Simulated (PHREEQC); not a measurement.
PHREEQC input (ion-association model, wateq4f.dat):

```
SOLUTION 1
  temp 85
  units mol/kgw
  pH 7 charge
  S(6) 0.002
  Fe(2) 0.002
  Cl 0.0054
  Cu(2) 0.0027
END
```

Output (species under 1e-10 mol/kgw left out):

```
Initial solution 1.

-----------------------------Solution composition------------------------------

	Elements           Molality       Moles

	Cl                5.400e-03   5.400e-03
	Cu(2)             2.700e-03   2.700e-03
	Fe(2)             2.000e-03   2.000e-03
	S(6)              2.000e-03   2.000e-03

----------------------------Description of solution----------------------------

                                       pH  =   4.540      Charge balance
                                       pe  =   4.000
                        Activity of water  =   1.000
                 Ionic strength (mol/kgw)  =   1.299e-02
                       Mass of water (kg)  =   1.000e+00
                 Total alkalinity (eq/kg)  =  -5.205e-18
                       Temperature (°C)  =  85.00
                  Electrical balance (eq)  =   7.806e-18
 Percent error, 100*(Cat-|An|)/(Cat+|An|)  =   0.00
                               Iterations  =  10
                                  Total H  = 1.110125e+02
                                  Total O  = 5.551426e+01

----------------------------Distribution of species----------------------------

                                               Log       Log       Log    mole V
   Species          Molality    Activity  Molality  Activity     Gamma  cm³/mol

   H+              3.228e-05   2.885e-05    -4.491    -4.540    -0.049      0.00
   OH-             1.199e-08   1.049e-08    -7.921    -7.979    -0.058     (0)
   H2O             5.551e+01   9.998e-01     1.744    -0.000     0.000     18.60
Cl            5.400e-03
   Cl-             5.181e-03   4.535e-03    -2.286    -2.343    -0.058     (0)
   CuCl+           2.104e-04   1.845e-04    -3.677    -3.734    -0.057     (0)
   FeCl+           7.116e-06   6.266e-06    -5.148    -5.203    -0.055     (0)
   CuCl2           7.687e-07   7.710e-07    -6.114    -6.113     0.001     (0)
Cu(2)         2.700e-03
   Cu+2            2.144e-03   1.310e-03    -2.669    -2.883    -0.214     (0)
   CuSO4           3.013e-04   3.022e-04    -3.521    -3.520     0.001     (0)
   CuCl+           2.104e-04   1.845e-04    -3.677    -3.734    -0.057     (0)
   Cu2(OH)2+2      2.170e-05   1.285e-05    -4.664    -4.891    -0.228     (0)
   CuCl2           7.687e-07   7.710e-07    -6.114    -6.113     0.001     (0)
   CuOH+           5.177e-07   4.540e-07    -6.286    -6.343    -0.057     (0)
   Cu(OH)2         3.278e-08   3.288e-08    -7.484    -7.483     0.001     (0)
Fe(2)         2.000e-03
   Fe+2            1.638e-03   1.001e-03    -2.786    -3.000    -0.214     (0)
   FeSO4           3.540e-04   3.551e-04    -3.451    -3.450     0.001     (0)
   FeCl+           7.116e-06   6.266e-06    -5.148    -5.203    -0.055     (0)
   FeOH+           5.205e-07   4.583e-07    -6.284    -6.339    -0.055     (0)
   FeHSO4+         1.457e-07   1.278e-07    -6.836    -6.893    -0.057     (0)
S(6)          2.000e-03
   SO4-2           1.332e-03   8.003e-04    -2.875    -3.097    -0.221     (0)
   FeSO4           3.540e-04   3.551e-04    -3.451    -3.450     0.001     (0)
   CuSO4           3.013e-04   3.022e-04    -3.521    -3.520     0.001     (0)
   HSO4-           1.209e-05   1.062e-05    -4.918    -4.974    -0.056     (0)
   FeHSO4+         1.457e-07   1.278e-07    -6.836    -6.893    -0.057     (0)

------------------------------Saturation indices-------------------------------

  Phase               SI** log IAP   log K(358 K,   1 atm)

  Antlerite        -1.88      6.41    8.29  Cu3(OH)4SO4
  Atacamite         0.47      5.51    5.04  Cu2(OH)3Cl
  Brochantite      -2.73     12.61   15.34  Cu4(OH)6SO4
  Chalcanthite     -3.52     -5.98   -2.46  CuSO4:5H2O
  Cu(OH)2          -0.57      6.20    6.77  Cu(OH)2
  CuOCuSO4         -6.94      0.22    7.16  CuO:CuSO4
  CuSO4            -6.76     -5.98    0.78  CuSO4
  H2(g)           -17.08    -20.45   -3.37  H2
  H2O(g)           -0.22     -0.00    0.22  H2O
  Langite           0.68     12.61   11.93  Cu4(OH)6SO4:H2O
  Melanothallite   -9.79     -7.57    2.22  CuCl2
  Melanterite      -4.38     -6.10   -1.72  FeSO4:7H2O
  O2(g)           -32.26    -35.37   -3.11  O2
  Tenorite          0.45      6.20    5.75  CuO

**For a gas, SI = log10(fugacity). Fugacity = pressure * phi / 1 atm.
  For ideal gases, phi = 1.
```

No solid was allowed to form. Examples of supersaturated solids here: Atacamite, Tenorite (slow to form). Others may be too. Away from 25 °C the constants follow the database's enthalpies or fits; those with neither stay at their 25 °C values. Rows of some solids may be left out of the saturation table. The pe isn't typed and stays at its default of 4, so the indices of metals, sulfur and redox gases mean little. Solids whose constants lack an enthalpy keep their 25 °C log K in the table.
